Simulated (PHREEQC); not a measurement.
PHREEQC input (ion-association model, phreeqc.dat):

```
SOLUTION 1
  temp 25
  units mmol/kgw
  pH 7 charge
  F 11.4
  N(-3) 2.5
END
```

Output (species under 1e-12 mol/kgw left out):

```
Initial solution 1.

-----------------------------Solution composition------------------------------

	Elements           Molality       Moles

	F                 1.140e-02   1.140e-02
	N(-3)             2.500e-03   2.500e-03

----------------------------Description of solution----------------------------

                                       pH  =   2.865      Charge balance
                                       pe  =   4.000
    Specific Conductance (µS/cm,  25°C)  = 863
                        Density (g/cm³)  =   0.99718
                               Volume (L)  =   1.00310
                        Activity of water  =   1.000
                 Ionic strength (mol/kgw)  =   3.953e-03
                       Mass of water (kg)  =   1.000e+00
                 Total alkalinity (eq/kg)  =  -8.900e-03
                       Temperature (°C)  =  25.00
                  Electrical balance (eq)  =   5.241e-14
 Percent error, 100*(Cat-|An|)/(Cat+|An|)  =   0.00
                               Iterations  =   7
                                  Total H  = 1.110313e+02
                                  Total O  = 5.550622e+01

----------------------------Distribution of species----------------------------

                                               Log       Log       Log    mole V
   Species          Molality    Activity  Molality  Activity     Gamma  cm³/mol

   H+              1.453e-03   1.365e-03    -2.838    -2.865    -0.027      0.00
   OH-             7.942e-12   7.414e-12   -11.100   -11.130    -0.030     -4.07
   H2O             5.551e+01   9.997e-01     1.744    -0.000     0.000     18.07
F             1.140e-02
   HF              7.339e-03   7.346e-03    -2.134    -2.134     0.000     12.50
   F-              3.844e-03   3.589e-03    -2.415    -2.445    -0.030     -1.29
   HF2-            1.083e-04   1.011e-04    -3.965    -3.995    -0.030     22.09
N(-3)         2.500e-03
   NH4+            2.500e-03   2.330e-03    -2.602    -2.633    -0.030     17.99
   NH3             9.721e-10   9.730e-10    -9.012    -9.012     0.000     24.42

------------------------------Saturation indices-------------------------------

  Phase               SI** log IAP   log K(298 K,   1 atm)

  H2(g)           -13.78    -16.88   -3.10  H2
  H2O(g)           -1.50     -0.00    1.50  H2O
  NH3(g)          -10.81     -9.01    1.80  NH3
  O2(g)           -55.73    -58.62   -2.89  O2

**For a gas, SI = log10(fugacity). Fugacity = pressure * phi / 1 atm.
  For ideal gases, phi = 1.
```

This is a speciation only: nothing precipitates in the calculation. Species that the database lacks are ignored. Rows of some solids may be left out of the saturation table. The pe isn't typed and stays at its default of 4, so the indices of metals, sulfur and redox gases mean little.
